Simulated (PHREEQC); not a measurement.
**Acid mine or pickling water: an equilibrium model**

Synthetic water in mg/L, 25 °C, pH 1.91, pe 10.9:

```json
[
 {"constituent": "Na", "mg/L": "1570"},
 {"constituent": "K", "mg/L": "0.0604"},
 {"constituent": "Ca", "mg/L": "262"},
 {"constituent": "Mg", "mg/L": "23.4"},
 {"constituent": "Cl", "mg/L": "756"},
 {"constituent": "S(6) as SO4", "mg/L": "5160"},
 {"constituent": "Cd", "mg/L": "15.6"},
 {"constituent": "Li", "mg/L": "6.32"},
 {"constituent": "N(5) as NO3", "mg/L": "128"},
 {"constituent": "Zn", "mg/L": "2.98"}
]
```

Cl is adjusted to close the charge balance.
Valence states are taken as typed.

Equilibrium calculation in PHREEQC: ion-association model, wateq4f.dat.

**Question.** Give the saturation index SI = log(IAP/K) of Gypsum (CaSO4:2H2O), Mirabilite (Na2SO4:10H2O), Halite (NaCl), Goslarite (ZnSO4:7H2O), Epsomite (MgSO4:7H2O), before anything precipitates. Which could form?

**Answer.** Gypsum -0.28; Mirabilite -3.47; Halite -5.17; Goslarite -5.12; Epsomite -3.56. All of them are undersaturated. (pH 1.91.)
